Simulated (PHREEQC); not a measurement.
Part of a PHREEQC output (ion-association model, wateq4f.dat) (species under 1e-09 mol/kgw left out):

```
Initial solution 1.

-----------------------------Solution composition------------------------------

	Elements           Molality       Moles

	Cl                3.700e-02   3.700e-02
	Na                3.700e-02   3.700e-02
	Ni                2.400e-02   2.400e-02
	S(6)              6.300e-02   6.300e-02

----------------------------Description of solution----------------------------

                                       pH  =   1.502      Charge balance
                                       pe  =   4.000
                        Activity of water  =   0.997
                 Ionic strength (mol/kgw)  =   1.430e-01
                       Mass of water (kg)  =   1.000e+00
                 Total alkalinity (eq/kg)  =  -7.800e-02
                       Temperature (°C)  =  50.00
                  Electrical balance (eq)  =   7.678e-11
 Percent error, 100*(Cat-|An|)/(Cat+|An|)  =   0.00
                               Iterations  =   8
                                  Total H  = 1.110904e+02
                                  Total O  = 5.575822e+01

----------------------------Distribution of species----------------------------

                                               Log       Log       Log    mole V
   Species          Molality    Activity  Molality  Activity     Gamma  cm³/mol

   H+              3.914e-02   3.146e-02    -1.407    -1.502    -0.095      0.00
   H2O             5.551e+01   9.967e-01     1.744    -0.001     0.000     18.23
Cl            3.700e-02
   Cl-             3.645e-02   2.652e-02    -1.438    -1.576    -0.138     (0)
   NiCl+           4.809e-04   3.617e-04    -3.318    -3.442    -0.124     (0)
   NiCl2           3.369e-05   3.482e-05    -4.472    -4.458     0.014     (0)
Na            3.700e-02
   Na+             3.592e-02   2.702e-02    -1.445    -1.568    -0.124     (0)
   NaSO4-          1.077e-03   8.160e-04    -2.968    -3.088    -0.120     (0)
Ni            2.400e-02
   Ni+2            1.698e-02   5.430e-03    -1.770    -2.265    -0.495     (0)
   NiSO4           6.505e-03   6.723e-03    -2.187    -2.172     0.014     (0)
   NiCl+           4.809e-04   3.617e-04    -3.318    -3.442    -0.124     (0)
   NiCl2           3.369e-05   3.482e-05    -4.472    -4.458     0.014     (0)
   Ni(SO4)2-2      4.819e-06   1.541e-06    -5.317    -5.812    -0.495     (0)
S(6)          6.300e-02
   HSO4-           3.886e-02   2.887e-02    -1.410    -1.540    -0.129     (0)
   SO4-2           1.655e-02   5.207e-03    -1.781    -2.283    -0.502     (0)
   NiSO4           6.505e-03   6.723e-03    -2.187    -2.172     0.014     (0)
   NaSO4-          1.077e-03   8.160e-04    -2.968    -3.088    -0.120     (0)
   Ni(SO4)2-2      4.819e-06   1.541e-06    -5.317    -5.812    -0.495     (0)

------------------------------Saturation indices-------------------------------

  Phase               SI** log IAP   log K(323 K,   1 atm)

  Bunsenite       -10.36      0.74   11.09  NiO
  H2(g)           -11.00    -14.25   -3.25  H2
  H2O(g)           -0.91     -0.00    0.91  H2O
  Halite           -4.78     -3.14    1.63  NaCl
  Mirabilite       -5.40     -5.43   -0.04  Na2SO4:10H2O
  Morenosite       -2.37     -4.56   -2.19  NiSO4:7H2O
  Ni(OH)2         -11.79      0.74   12.53  Ni(OH)2
  Ni4(OH)6SO4     -34.34     -2.34   32.00  Ni4(OH)6SO4
  O2(g)           -53.40    -56.43   -3.03  O2
  Retgersite       -2.58     -4.56   -1.98  NiSO4:6H2O
  Thenardite       -5.21     -5.42   -0.21  Na2SO4

**For a gas, SI = log10(fugacity). Fugacity = pressure * phi / 1 atm.
  For ideal gases, phi = 1.
```

**Question.** What share of the Na does its main species hold, and what mean charge does dissolved Na carry?

**Answer.** Na+ holds 97 % of the Na; over all its species the charge per Na is 0.94.

This is a speciation only: nothing precipitates in the calculation. Complexes and solids missing from the database can't appear. At this temperature some constants are extrapolated from 25 °C, and those without enthalpy data are left unchanged. Rows of some solids may be left out of the saturation table. The pe isn't typed and stays at its default of 4, so the indices of metals, sulfur and redox gases mean little. Solids whose constants lack an enthalpy keep their 25 °C log K in the table.
